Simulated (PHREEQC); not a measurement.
Part of a PHREEQC output (ion-association model, wateq4f.dat) (species under 1e-09 mol/kgw left out):

```
Initial solution 1.

-----------------------------Solution composition------------------------------

	Elements           Molality       Moles

	Cs                5.000e-05   5.000e-05
	F                 5.580e-02   5.580e-02
	I                 5.000e-05   5.000e-05
	Na                1.860e-02   1.860e-02
	Si                9.300e-03   9.300e-03

----------------------------Description of solution----------------------------

                                       pH  =   3.170      Charge balance
                                       pe  =   4.000
                        Activity of water  =   0.999
                 Ionic strength (mol/kgw)  =   2.814e-02
                       Mass of water (kg)  =   1.000e+00
                 Total alkalinity (eq/kg)  =  -3.720e-02
                       Temperature (°C)  =  20.00
                  Electrical balance (eq)  =  -3.170e-11
 Percent error, 100*(Cat-|An|)/(Cat+|An|)  =  -0.00
                               Iterations  =  12
                                  Total H  = 1.110170e+02
                                  Total O  = 5.550848e+01

----------------------------Distribution of species----------------------------

                                               Log       Log       Log    mole V
   Species          Molality    Activity  Molality  Activity     Gamma  cm³/mol

   H+              7.706e-04   6.762e-04    -3.113    -3.170    -0.057      0.00
   H2O             5.551e+01   9.995e-01     1.744    -0.000     0.000     18.05
Cs            5.000e-05
   Cs+             5.000e-05   4.272e-05    -4.301    -4.369    -0.068     (0)
F             5.580e-02
   SiF6-2          8.734e-03   4.732e-03    -2.059    -2.325    -0.266     (0)
   F-              1.878e-03   1.594e-03    -2.726    -2.798    -0.071     (0)
   HF              1.469e-03   1.479e-03    -2.833    -2.830     0.003     (0)
   NaF             1.450e-05   1.460e-05    -4.839    -4.836     0.003     (0)
   HF2-            1.022e-05   8.673e-06    -4.991    -5.062    -0.071     (0)
   H2F2            6.766e-06   6.810e-06    -5.170    -5.167     0.003     (0)
I             5.000e-05
   I-              5.000e-05   4.272e-05    -4.301    -4.369    -0.068     (0)
Na            1.860e-02
   Na+             1.859e-02   1.591e-02    -1.731    -1.798    -0.067     (0)
   NaF             1.450e-05   1.460e-05    -4.839    -4.836     0.003     (0)
Si            9.300e-03
   SiF6-2          8.734e-03   4.732e-03    -2.059    -2.325    -0.266     (0)
   H4SiO4          5.659e-04   5.696e-04    -3.247    -3.244     0.003     (0)

------------------------------Saturation indices-------------------------------

  Phase               SI** log IAP   log K(293 K,   1 atm)

  Chalcedony        0.37     -3.24   -3.61  SiO2
  Cristobalite      0.41     -3.24   -3.66  SiO2
  H2(g)           -14.34    -17.47   -3.13  H2
  H2O(g)           -1.64     -0.00    1.64  H2O
  O2(g)           -56.23    -59.09   -2.85  O2
  Quartz            0.81     -3.24   -4.06  SiO2
  Silicagel        -0.17     -3.24   -3.07  SiO2
  SiO2(a)          -0.49     -3.24   -2.75  SiO2

**For a gas, SI = log10(fugacity). Fugacity = pressure * phi / 1 atm.
  For ideal gases, phi = 1.
```

**Question.** What share of the Si does its main species hold, and what mean charge does dissolved Si carry?

**Answer.** SiF6-2 holds 94 % of the Si; over all its species the charge per Si is -1.88.

Precipitation was switched off in this run. Saturation is exceeded, for instance for Quartz (slow to form), Chalcedony (slow to form); the values hold only as long as no solid forms. SiF6-2 is the database's only silicon fluoride. Rows of some solids may be left out of the saturation table. The pe isn't typed and stays at its default of 4, so the indices of metals, sulfur and redox gases mean little.
